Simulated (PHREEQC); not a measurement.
Make-up at 20 °C: 1.4 mol Na2SO4 and 0.099 mol K2SO4 per kg of water. Closed to the air; pH follows from the charge balance.

All values are PHREEQC results (Pitzer model, pitzer.dat), not measurements.

### Question
Give the saturation index SI = log(IAP/K) of Mirabilite (Na2SO4:10H2O), Thenardite (Na2SO4), Arcanite (K2SO4), before anything precipitates. Which could form?

### Answer
Mirabilite -0.02; Thenardite -0.99; Arcanite -1.73. All of them are undersaturated.
